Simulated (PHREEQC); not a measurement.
PHREEQC input (ion-association model, wateq4f.dat):

```
SOLUTION 1
  temp 25
  units mol/kgw
  pH 7 charge
  F 0.18023
  Na 0.00023
  S(6) 0.1
  C(4) 1 CO2(g) 0
END
```

Output (species under 1e-12 mol/kgw left out):

```
Initial solution 1.

-----------------------------Solution composition------------------------------

	Elements           Molality       Moles

	C(4)              3.297e-02   3.297e-02  Equilibrium with CO2(g)
	F                 1.802e-01   1.802e-01
	Na                2.300e-04   2.300e-04
	S(6)              1.000e-01   1.000e-01

----------------------------Description of solution----------------------------

                                       pH  =   1.009      Charge balance
                                       pe  =   4.000
                        Activity of water  =   0.993
                 Ionic strength (mol/kgw)  =   1.400e-01
                       Mass of water (kg)  =   1.000e+00
                 Total alkalinity (eq/kg)  =  -3.800e-01
                       Total CO2 (mol/kg)  =   3.297e-02
                       Temperature (°C)  =  25.00
                  Electrical balance (eq)  =   5.656e-12
 Percent error, 100*(Cat-|An|)/(Cat+|An|)  =   0.00
                               Iterations  =  13
                                  Total H  = 1.113924e+02
                                  Total O  = 5.597215e+01

----------------------------Distribution of species----------------------------

                                               Log       Log       Log    mole V
   Species          Molality    Activity  Molality  Activity     Gamma  cm³/mol

   H+              1.206e-01   9.786e-02    -0.919    -1.009    -0.091      0.00
   H2O             5.551e+01   9.932e-01     1.744    -0.003     0.000     18.07
C(4)          3.297e-02
   CO2             3.297e-02   3.405e-02    -1.482    -1.468     0.014     (0)
   HCO3-           2.001e-07   1.537e-07    -6.699    -6.813    -0.115     (0)
   NaHCO3          1.423e-11   1.470e-11   -10.847   -10.833     0.014     (0)
F             1.802e-01
   HF              1.114e-01   1.151e-01    -0.953    -0.939     0.014     (0)
   H2F2            3.341e-02   3.450e-02    -1.476    -1.462     0.014     (0)
   F-              1.066e-03   7.840e-04    -2.972    -3.106    -0.133     (0)
   HF2-            4.706e-04   3.461e-04    -3.327    -3.461    -0.133     (0)
   NaF             7.428e-08   7.671e-08    -7.129    -7.115     0.014     (0)
Na            2.300e-04
   Na+             2.228e-04   1.700e-04    -3.652    -3.769    -0.117     (0)
   NaSO4-          7.098e-06   5.450e-06    -5.149    -5.264    -0.115     (0)
   NaF             7.428e-08   7.671e-08    -7.129    -7.115     0.014     (0)
   NaHCO3          1.423e-11   1.470e-11   -10.847   -10.833     0.014     (0)
S(6)          1.000e-01
   HSO4-           8.075e-02   6.085e-02    -1.093    -1.216    -0.123     (0)
   SO4-2           1.924e-02   6.396e-03    -1.716    -2.194    -0.478     (0)
   NaSO4-          7.098e-06   5.450e-06    -5.149    -5.264    -0.115     (0)

------------------------------Saturation indices-------------------------------

  Phase               SI** log IAP   log K(298 K,   1 atm)

  CO2(g)            0.00     -1.47   -1.47  CO2
  H2(g)           -10.02    -13.17   -3.15  H2
  H2O(g)           -1.51     -0.00    1.51  H2O
  Mirabilite       -8.65     -9.76   -1.11  Na2SO4:10H2O
  Nahcolite       -10.03    -10.58   -0.55  NaHCO3
  Natron          -22.39    -23.70   -1.31  Na2CO3:10H2O
  O2(g)           -63.16    -66.05   -2.89  O2
  Thenardite       -9.55     -9.73   -0.18  Na2SO4
  Thermonatrite   -23.80    -23.67    0.12  Na2CO3:H2O
  Trona           -33.47    -34.26   -0.80  NaHCO3:Na2CO3:2H2O

**For a gas, SI = log10(fugacity). Fugacity = pressure * phi / 1 atm.
  For ideal gases, phi = 1.
```

No solid was allowed to form. wateq4f.dat counts part of the HF as a dimer, H2F2, which phreeqc.dat doesn't know; its constant is uncertain. Rows of some solids may be left out of the saturation table. The pe isn't typed and stays at its default of 4, so the indices of metals, sulfur and redox gases mean little.
